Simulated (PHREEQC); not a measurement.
Predominance of Pb at 25 °C: total Pb 0.0004 mol/kgw, in an inert sodium salt; pH is set by adding NaOH or an inert acid, and the ionic strength runs from 0.012 to 0.54 mol/kgw over the map. No CO2 enters from the air. The second axis is log10 of total S(6) in mol/kgw; Pb is present as Pb, under 0.21 atm of O2. Solids allowed: Litharge, Anglesite, Larnakite. Others were left out.  Each point names the form that holds most of the Pb.

Model: ion-association model, wateq4f.dat, run in PHREEQC.

Problem. At log total S(6) = -1.57, how does the predominant form change with pH (grid from 1 to 9, step 0.5)?

Solution. Anglesite (solid) at pH 1 to 6.5; Larnakite (solid) at pH 7 to 9.

Problem. At log total S(6) = -4.23, how does the predominant form change with pH (grid from 1 to 9, step 0.5)?

Solution. Pb+2 at pH 1 to 7.5; Larnakite (solid) at pH 8; Pb3(OH)4+2 at pH 8.5 to 9.

Phases and species missing from the database can't appear, and slow reactions may keep a real system off this map.
